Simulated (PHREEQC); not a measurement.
Part of a PHREEQC output (ion-association model, wateq4f.dat) (species under 1e-09 mol/kgw left out):

```
Initial solution 1.

-----------------------------Solution composition------------------------------

	Elements           Molality       Moles

	Mn(2)             2.800e-03   2.800e-03
	S(6)              2.800e-03   2.800e-03

----------------------------Description of solution----------------------------

                                       pH  =   6.675      Charge balance
                                       pe  =   4.000
                        Activity of water  =   1.000
                 Ionic strength (mol/kgw)  =   9.397e-03
                       Mass of water (kg)  =   1.000e+00
                 Total alkalinity (eq/kg)  =   1.057e-18
                       Temperature (°C)  =  25.00
                  Electrical balance (eq)  =  -2.205e-14
 Percent error, 100*(Cat-|An|)/(Cat+|An|)  =  -0.00
                               Iterations  =   4
                                  Total H  = 1.110124e+02
                                  Total O  = 5.551742e+01

----------------------------Distribution of species----------------------------

                                               Log       Log       Log    mole V
   Species          Molality    Activity  Molality  Activity     Gamma  cm³/mol

   H+              2.312e-07   2.116e-07    -6.636    -6.675    -0.038      0.00
   OH-             5.241e-08   4.731e-08    -7.281    -7.325    -0.044     (0)
   H2O             5.551e+01   9.999e-01     1.744    -0.000     0.000     18.07
Mn(2)         2.800e-03
   Mn+2            2.349e-03   1.603e-03    -2.629    -2.795    -0.166     (0)
   MnSO4           4.507e-04   4.517e-04    -3.346    -3.345     0.001     (0)
   MnOH+           2.148e-07   1.947e-07    -6.668    -6.711    -0.043     (0)
S(6)          2.800e-03
   SO4-2           2.349e-03   1.585e-03    -2.629    -2.800    -0.171     (0)
   MnSO4           4.507e-04   4.517e-04    -3.346    -3.345     0.001     (0)
   HSO4-           3.601e-08   3.260e-08    -7.444    -7.487    -0.043     (0)

------------------------------Saturation indices-------------------------------

  Phase               SI** log IAP   log K(298 K,   1 atm)

  Birnessite      -11.70     31.90   43.60  MnO2
  H2(g)           -21.35    -24.50   -3.15  H2
  H2O(g)           -1.51     -0.00    1.51  H2O
  Hausmannite      -8.02     53.01   61.03  Mn3O4
  Manganite        -4.11     21.23   25.34  MnOOH
  MnSO4            -8.26     -5.60    2.67  MnSO4
  Nsutite         -10.66     31.90   42.56  MnO2
  O2(g)           -40.49    -43.38   -2.89  O2
  Pyrochroite      -4.65     10.55   15.20  Mn(OH)2
  Pyrolusite       -9.48     31.90   41.38  MnO2

**For a gas, SI = log10(fugacity). Fugacity = pressure * phi / 1 atm.
  For ideal gases, phi = 1.
```

Question: What share of the S does its main species hold, and what mean charge does dissolved S carry?

Answer: SO4-2 holds 84 % of the S; over all its species the charge per S is -1.68.

This is a speciation only: nothing precipitates in the calculation. Species that the database lacks are ignored. Rows of some solids may be left out of the saturation table. The pe isn't typed and stays at its default of 4, so the indices of metals, sulfur and redox gases mean little.
